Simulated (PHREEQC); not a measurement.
PHREEQC input (ion-association model, phreeqc.dat):

```
SOLUTION 1
  temp 25
  units mol/kgw
  pH 7 charge
  F 0.1164
  K 0.0064
  Si 3.1e-06
END
```

Output (species under 1e-08 mol/kgw left out):

```
Initial solution 1.

-----------------------------Solution composition------------------------------

	Elements           Molality       Moles

	F                 1.164e-01   1.164e-01
	K                 6.400e-03   6.400e-03
	Si                3.100e-06   3.100e-06

----------------------------Description of solution----------------------------

                                       pH  =   2.146      Charge balance
                                       pe  =   4.000
    Specific Conductance (µS/cm,  25°C)  = 3509
                        Density (g/cm³)  =   0.99826
                               Volume (L)  =   1.00432
                        Activity of water  =   0.998
                 Ionic strength (mol/kgw)  =   1.433e-02
                       Mass of water (kg)  =   1.000e+00
                 Total alkalinity (eq/kg)  =  -1.100e-01
                       Temperature (°C)  =  25.00
                  Electrical balance (eq)  =  -3.458e-18
 Percent error, 100*(Cat-|An|)/(Cat+|An|)  =  -0.00
                               Iterations  =  18
                                  Total H  = 1.111224e+02
                                  Total O  = 5.550622e+01

----------------------------Distribution of species----------------------------

                                               Log       Log       Log    mole V
   Species          Molality    Activity  Molality  Activity     Gamma  cm³/mol

   H+              7.925e-03   7.143e-03    -2.101    -2.146    -0.045      0.00
   H2O             5.551e+01   9.978e-01     1.744    -0.001     0.000     18.07
F             1.164e-01
   HF              9.815e-02   9.847e-02    -1.008    -1.007     0.001     12.50
   F-              1.040e-02   9.192e-03    -1.983    -2.037    -0.054     -1.23
   HF2-            3.918e-03   3.473e-03    -2.407    -2.459    -0.052     22.14
   SiF6-2          3.100e-06   1.938e-06    -5.509    -5.713    -0.204     42.90
K             6.400e-03
   K+              6.400e-03   5.659e-03    -2.194    -2.247    -0.053      9.08
Si            3.100e-06
   SiF6-2          3.100e-06   1.938e-06    -5.509    -5.713    -0.204     42.90

------------------------------Saturation indices-------------------------------

  Phase               SI** log IAP   log K(298 K,   1 atm)

  Chalcedony      -11.54    -15.09   -3.55  SiO2
  H2(g)           -12.34    -15.44   -3.10  H2
  H2O(g)           -1.50     -0.00    1.50  H2O
  O2(g)           -58.61    -61.50   -2.89  O2
  Quartz          -11.11    -15.09   -3.98  SiO2
  SiO2(a)         -12.38    -15.09   -2.71  SiO2

**For a gas, SI = log10(fugacity). Fugacity = pressure * phi / 1 atm.
  For ideal gases, phi = 1.
```

No solid was allowed to form. SiF6-2 is the database's only silicon fluoride. Rows of some solids may be left out of the saturation table. The pe isn't typed and stays at its default of 4, so the indices of metals, sulfur and redox gases mean little. The printed conductance leaves out ions that have no diffusion coefficient in the database.
